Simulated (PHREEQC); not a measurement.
Part of a PHREEQC output (ion-association model, phreeqc.dat) (species under 1e-09 mol/kgw left out):

```
Initial solution 1.

-----------------------------Solution composition------------------------------

	Elements           Molality       Moles

	B                 2.000e-03   2.000e-03
	Cu(2)             1.000e-03   1.000e-03
	F                 8.000e-03   8.000e-03
	N(5)              3.800e-02   3.800e-02

----------------------------Description of solution----------------------------

                                       pH  =   1.496      Charge balance
                                       pe  =   4.000
    Specific Conductance (µS/cm,  25°C)  = 13864
                        Density (g/cm³)  =   0.99853
                               Volume (L)  =   1.00417
                        Activity of water  =   0.999
                 Ionic strength (mol/kgw)  =   3.996e-02
                       Mass of water (kg)  =   1.000e+00
                 Total alkalinity (eq/kg)  =  -4.400e-02
                       Temperature (°C)  =  25.00
                  Electrical balance (eq)  =   2.211e-13
 Percent error, 100*(Cat-|An|)/(Cat+|An|)  =   0.00
                               Iterations  =  12
                                  Total H  = 1.110576e+02
                                  Total O  = 5.562378e+01

----------------------------Distribution of species----------------------------

                                               Log       Log       Log    mole V
   Species          Molality    Activity  Molality  Activity     Gamma  cm³/mol

   H+              3.697e-02   3.189e-02    -1.432    -1.496    -0.064      0.00
   H2O             5.551e+01   9.986e-01     1.744    -0.001     0.000     18.07
B             2.000e-03
   H3BO3           1.155e-03   1.166e-03    -2.937    -2.933     0.004     39.23
   BF4-            7.663e-04   6.390e-04    -3.116    -3.194    -0.079     (0)
   BF3OH-          6.075e-05   5.067e-05    -4.216    -4.295    -0.079     (0)
   BF2(OH)2-       1.790e-05   1.492e-05    -4.747    -4.826    -0.079     (0)
   BF(OH)3-        5.394e-08   4.499e-08    -7.268    -7.347    -0.079     (0)
Cu(2)         1.000e-03
   Cu+2            9.989e-04   5.093e-04    -3.000    -3.293    -0.293    -26.17
   CuF+            1.077e-06   8.984e-07    -5.968    -6.047    -0.079     (0)
F             8.000e-03
   HF              4.594e-03   4.637e-03    -2.338    -2.334     0.004     12.50
   BF4-            7.663e-04   6.390e-04    -3.116    -3.194    -0.079     (0)
   F-              1.173e-04   9.694e-05    -3.931    -4.014    -0.083     -1.16
   BF3OH-          6.075e-05   5.067e-05    -4.216    -4.295    -0.079     (0)
   BF2(OH)2-       1.790e-05   1.492e-05    -4.747    -4.826    -0.079     (0)
   HF2-            2.068e-06   1.725e-06    -5.684    -5.763    -0.079     22.22
   CuF+            1.077e-06   8.984e-07    -5.968    -6.047    -0.079     (0)
   BF(OH)3-        5.394e-08   4.499e-08    -7.268    -7.347    -0.079     (0)
N(5)          3.800e-02
   NO3-            3.800e-02   3.123e-02    -1.420    -1.505    -0.085     29.65

------------------------------Saturation indices-------------------------------

  Phase               SI** log IAP   log K(298 K,   1 atm)

  H2(g)           -11.04    -14.14   -3.10  H2
  H2O(g)           -1.50     -0.00    1.50  H2O
  O2(g)           -61.20    -64.10   -2.89  O2

**For a gas, SI = log10(fugacity). Fugacity = pressure * phi / 1 atm.
  For ideal gases, phi = 1.
```

Question: What share of the F does its main species hold, and what mean charge does dissolved F carry?

Answer: HF holds 57 % of the F; over all its species the charge per F is -0.12.

No solid was allowed to form. Real BF4- forms and hydrolyses slowly; the run takes it at equilibrium. Rows of some solids may be left out of the saturation table. The pe isn't typed and stays at its default of 4, so the indices of metals, sulfur and redox gases mean little.
